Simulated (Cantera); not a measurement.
Cantera with NASA thermochemical tables; ideal gases at 1 bar, condensed phases pure. Values are per mole of reaction as written; species without (g) are pure solids or liquids, kept so even where they would boil at 1 bar.

Ni3S2 → 2 NiS + Ni, with ΔH° = 40.6 kJ and ΔS° = 2.0 J/K at 300 K.

Q: How far is the shortcut ΔG° ≈ ΔH°(300 K) − T·ΔS°(300 K) from the full temperature-dependent value at 373, 398, 423, 448, 473, 498, 523, 548 K?

A: 
```
T (K)  shortcut (kJ)  full (kJ)  difference (kJ)  difference in log10 K
-----  -------------  ---------  ---------------  ---------------------
373             39.9       39.8              0.0                   0.00
398             39.8       39.8              0.0                   0.00
423             39.8       39.7              0.1                  -0.01
448             39.7       39.6              0.1                  -0.01
473             39.7       39.5              0.1                  -0.01
498             39.6       39.5              0.1                  -0.01
523             39.6       39.4              0.2                  -0.02
548             39.5       39.3              0.2                  -0.02
```
The shortcut ignores the heat-capacity change of the reaction.
